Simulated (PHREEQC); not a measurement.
NH3 is added in steps, without added water, to 1 kg of water holding 0.012 mol HF, 0.00033 mol NH4F and 0.016 mol H2SiF6, at 25 °C. Oxygen is held at 0.21 atm. The system is closed to CO2. No solid was allowed to form.

Base run: PHREEQC, ion-association model, wateq4f.dat. Each further column changes one thing. The table gives pH.

```csv
NH3 added (mol),base,H2SiF6 from 0.016 to 0.0016 mol/kgw,HF replaced by (CH3)4NF at the same molality,solids may form
0,1.56,…,…,1.56
0.03875,3.31,9.18,4.80,3.31
0.09042,5.96,9.78,6.23,5.76
0.1292,8.61,…,8.86,8.64
0.1808,9.15,10.14,…,9.18
0.2196,9.33,10.23,9.42,9.36
0.2712,9.49,10.33,9.57,9.52
0.31,9.58,10.39,…,9.62
```

Problem. Fill in the missing entries.

Solution. 
- 0, H2SiF6 from 0.016 to 0.0016 mol/kgw: 2.37
- 0, HF replaced by (CH3)4NF at the same molality: 1.76
- 0.1292, H2SiF6 from 0.016 to 0.0016 mol/kgw: 9.97
- 0.1808, HF replaced by (CH3)4NF at the same molality: 9.26
- 0.31, HF replaced by (CH3)4NF at the same molality: 9.65

In at least one series the solution becomes supersaturated in solids that the run did not let form, among them SiO2(a). SiF6-2 is the database's only silicon fluoride. (CH3)4N+ isn't in the database: it is added as a free cation with an ion size of 4 Å. Solids allowed in the column 'solids may form': SiO2(a).
